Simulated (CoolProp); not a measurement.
A single-stage vapour-compression cycle with the fluid: evaporating at 203.15 K (dew point), condensing at 256.15 K (bubble point), superheat 0 K, subcooling 5 K, compressor efficiency 0.8, no pressure losses. The same conditions are run with several fluids, on thermodynamics alone (safety and materials aside).

Computed with CoolProp (reference Helmholtz-energy equation of state of each fluid (nitrous oxide: Lemmon 2006; CH3F (R41): Lemmon 2006; C3F8 (R218): Lemmon 2006; CHF3 (R23): Penoncello 2003; R22: Kamei 1995; CH2F2 (R32): Tillner-Roth 1997)).

```json
[
 {"fluid": "nitrous oxide", "cooling COP": "2.35", "pressure ratio": "7.20", "discharge temperature (K)": "345.4", "refrigerating effect (kJ/kg)": "265", "volumetric capacity (kJ/m³)": "1980"},
 {"fluid": "CH3F (R41)", "cooling COP": "2.40", "pressure ratio": "7.95", "discharge temperature (K)": "351.7", "refrigerating effect (kJ/kg)": "371", "volumetric capacity (kJ/m³)": "1240"},
 {"fluid": "C3F8 (R218)", "cooling COP": "2.30", "pressure ratio": "13.7", "discharge temperature (K)": "256.2", "refrigerating effect (kJ/kg)": "70.4", "volumetric capacity (kJ/m³)": "133"},
 {"fluid": "CHF3 (R23)", "cooling COP": "2.35", "pressure ratio": "7.90", "discharge temperature (K)": "316.8", "refrigerating effect (kJ/kg)": "164", "volumetric capacity (kJ/m³)": "1410"},
 {"fluid": "R22", "cooling COP": "2.55", "pressure ratio": "13.4", "discharge temperature (K)": "333.9", "refrigerating effect (kJ/kg)": "199", "volumetric capacity (kJ/m³)": "211"},
 {"fluid": "CH2F2 (R32)", "cooling COP": "2.45", "pressure ratio": "12.6", "discharge temperature (K)": "368.5", "refrigerating effect (kJ/kg)": "324", "volumetric capacity (kJ/m³)": "368"}
]
```

The compression ends wet for: C3F8 (R218).
